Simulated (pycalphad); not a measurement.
All values are pycalphad results on the COST 507 light-alloy database (1999) (1 atm), not direct measurements. The data set is of 1999 and partly superseded. Kinetics are ignored, which matters at the lower temperatures.

Question: Which phases does B-26 at.% N hold at 440 °C, with what compositions and amounts?

Answer: BETA_RHOMBO_B with none at.% N and BN_HP4 with 50.0 at.% N. The lever rule gives (26 − 0.0)/(50.0 − 0.0) = 0.52 of BN_HP4 and 0.48 of BETA_RHOMBO_B.

Question: Which phases does B-8 at.% N hold at 1774 °C, with what compositions and amounts?

Answer: BETA_RHOMBO_B with none at.% N and BN_HP4 with 50.0 at.% N. The lever rule gives (8 − 0.0)/(50.0 − 0.0) = 0.16 of BN_HP4 and 0.84 of BETA_RHOMBO_B.

Question: Which phases does B-93 at.% N hold at 1400 °C, with what compositions and amounts?

Answer: BN_HP4 with 50.0 at.% N and GAS with >99.99 at.% N. The lever rule gives (93 − 50.0)/(100.0 − 50.0) = 0.86 of GAS and 0.14 of BN_HP4.

Question: Which phases does B-76 at.% N hold at 494 °C, with what compositions and amounts?

Answer: BN_HP4 with 50.0 at.% N and GAS with >99.99 at.% N. The lever rule gives (76 − 50.0)/(100.0 − 50.0) = 0.52 of GAS and 0.48 of BN_HP4.

Database names, with the compositions (at.%) that they take in these runs: BN_HP4: B 50 N 50. BETA_RHOMBO_B is β-boron. An entry "none" or "no" means that the model of the phase leaves that element out.
